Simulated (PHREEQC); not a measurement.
Solution (45 °C): 0.0012 mol/kgw MnSO4 and 0.12 mol/kgw SrBr2. Closed to the air; pH follows from the charge balance.

All values are PHREEQC results (ion-association model, wateq4f.dat), not measurements.

| Quantity | Value |
|---|---|
| pH | 6.53 |
| ionic strength | 0.362 mol/kgw |
| activity of water | 0.994 |

```tsv
species	molality	activity	log γ
Br-	0.240	0.173	-0.141
Sr+2	0.119	0.0316	-0.577
Mn+2	0.00119	0.000314	-0.579
SrSO4	0.000729	0.000792	0.036
SO4-2	0.000463	0.000103	-0.652
MnSO4	7.59e-6	8.24e-6	0.036
H+	3.84e-7	2.96e-7	-0.114
OH-	2.03e-7	1.32e-7	-0.187
MnOH+	1.80e-7	1.25e-7	-0.159
SrOH+	7.85e-9	5.44e-9	-0.159
```

Precipitation was switched off in this run. Examples of supersaturated solids here: Celestite. Others may be too. Away from 25 °C the constants follow the database's enthalpies or fits; those with neither stay at their 25 °C values.
